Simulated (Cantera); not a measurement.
Mixture: C2H4 : O2 : N2 = 1 : 2.5 : 9.4 (molar parts), equivalence ratio 1.2, at 1.00 bar, adiabatic and at constant volume. Ignition delay is the time to a rise of 400 K.

Cantera simulation using GRI-Mech 3.0 (53 species, 325 reactions); the numbers are that mechanism's predictions, not measurements. GRI-Mech 3.0 was tuned for natural gas; its chemistry of ethylene as a main component is partial and can be far from experiment.

Q: Predict: delay at 1225 K; delay at 1425 K; delay at 1625 K; delay at 1825 K; apparent activation energy between 1725 and 1925 K.

A: 
| Property | Value |
|---|---|
| delay at 1225 K | 0.270 ms |
| delay at 1425 K | 41.4 µs |
| delay at 1625 K | 17.8 µs |
| delay at 1825 K | 9.94 µs |
| apparent activation energy between 1725 and 1925 K | 71 kJ/mol |
